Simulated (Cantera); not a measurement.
An isothermal, constant-pressure homogeneous reactor starts with 0.922 % C₂H₄, 0.475 % O₂, 93.1 % N₂, 5.49 % H₂, equivalence ratio 12, at 1225 K and 460000 Pa.

Detailed kinetics in Cantera: GRI-Mech 3.0 (53 species, 325 reactions). GRI-Mech 3.0 was tuned for natural gas; its chemistry of ethylene as a main component is partial and can be far from experiment. GRI-Mech 3.0 stops at C3 and has no aromatics, soot or wall deposition, so with more carbon than oxygen in the feed, carbon stays in small species such as C2H2 where larger ones or solid carbon would form.

x: mole fraction; the columns are a selection and need not sum to one.

| t (s) | x C₂H₄ | x O₂ | x NO | x OH | x CH₂O |
|---|---|---|---|---|---|
| 0.000500 | … | 0.00356 | 7.42e-11 | 3.24e-7 | 0.000118 |
| 0.00114 | … | 0.00244 | 1.46e-10 | 1.49e-7 | 8.55e-5 |
| 0.00261 | … | 0.00144 | 1.88e-10 | 5.29e-8 | 4.60e-5 |
| 0.00595 | … | 0.000745 | 1.95e-10 | 1.54e-8 | 2.12e-5 |
| 0.0136 | … | 0.000349 | 1.86e-10 | 4.10e-9 | 8.91e-6 |
| 0.0310 | 0.00303 | 0.000152 | 1.75e-10 | 1.15e-9 | 3.49e-6 |
| 0.0707 | 0.00281 | 5.95e-5 | 1.66e-10 | 3.95e-10 | 1.24e-6 |
| 0.161 | 0.00266 | 1.82e-5 | 1.55e-10 | 1.88e-10 | 3.55e-7 |
| 0.368 | 0.00253 | 2.82e-6 | 1.33e-10 | 1.31e-10 | 5.34e-8 |
| 0.841 | 0.00239 | 7.73e-8 | 8.79e-11 | 1.17e-10 | 2.29e-9 |
| 1.92 | 0.00222 | 4.92e-11 | 3.13e-11 | 1.08e-10 | 8.97e-10 |
| 4.38 | … | <1e-12 | 3.53e-12 | 9.41e-11 | 8.85e-10 |
| 10.0 | … | <1e-12 | <1e-12 | 7.54e-11 | 8.59e-10 |

**Question.** Complete the blanks.

**Answer.** 
- 0.000500, x C₂H₄: 0.00750
- 0.00114, x C₂H₄: 0.00609
- 0.00261, x C₂H₄: 0.00487
- 0.00595, x C₂H₄: 0.00396
- 0.0136, x C₂H₄: 0.00338
- 4.38, x C₂H₄: 0.00193
- 10.0, x C₂H₄: 0.00151
